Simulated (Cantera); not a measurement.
What does this Cantera script print?

```python
import numpy as np
import cantera as ct

gas_names = """
    O2 F2
""".split()
cond_names = """
    Cu(cr) CuF2(s) CuO(s) Cu2O(s)
""".split()


# ... load() reads the species with a 1 bar reference pressure and builds the phases ...
species = {s.name: s for s in load("nasa_gas.yaml", gas_names) + load("nasa_condensed.yaml", cond_names)}
T = 600
g = {n: (s.thermo.h(T) - T * s.thermo.s(T)) / (ct.gas_constant * T * np.log(10)) for n, s in species.items()}
valid = cond_names  # the entries whose range holds T


def stable(la, lb):
    # potentials (over RT ln 10) of the two non-metals from log10 p(O2) and log10 p(F2) in bar
    mu = {}
    mu["O"] = (g["O2"] + la) / 2
    mu["F"] = (g["F2"] + lb) / 2
    cost = {}
    for n in valid:
        c = species[n].composition
        cost[n] = (g[n] - sum(c.get(e, 0) * m for e, m in mu.items())) / c["Cu"]
    return min(cost, key=cost.get)


results = []
for lb in [0, -4.1, -8.2, -12.3, -16.4, -20.5, -24.6, -28.7, -32.8, -36.9, -41]:
    row = [stable(la, lb) for la in [-59, -54.4, -49.8, -45.2, -40.5, -35.9, -31.3, -26.7, -22.1, -17.5, -12.8, -8.2, -3.6, 1]]
    results.append(row)
    print(f"{lb:6.1f}  " + " ".join(f"{valid.index(n):x}" for n in row))
print("key: " + ", ".join(f"{i:x} {n}" for i, n in enumerate(valid)))
```

Output:

```
   0.0  1 1 1 1 1 1 1 1 1 1 1 1 1 1
  -4.1  1 1 1 1 1 1 1 1 1 1 1 1 1 1
  -8.2  1 1 1 1 1 1 1 1 1 1 1 1 1 1
 -12.3  1 1 1 1 1 1 1 1 1 1 1 1 1 1
 -16.4  1 1 1 1 1 1 1 1 1 1 1 1 1 1
 -20.5  1 1 1 1 1 1 1 1 1 1 1 1 1 1
 -24.6  1 1 1 1 1 1 1 1 1 1 1 1 1 1
 -28.7  1 1 1 1 1 1 1 1 1 1 1 1 1 1
 -32.8  1 1 1 1 1 1 1 1 1 1 1 1 2 2
 -36.9  1 1 1 1 1 1 1 1 1 1 2 2 2 2
 -41.0  0 0 0 0 0 0 0 0 0 3 2 2 2 2
key: 0 Cu(cr), 1 CuF2(s), 2 CuO(s), 3 Cu2O(s)
```

Standard-state values (1 bar) from the NASA 1993 polynomials, evaluated with Cantera.
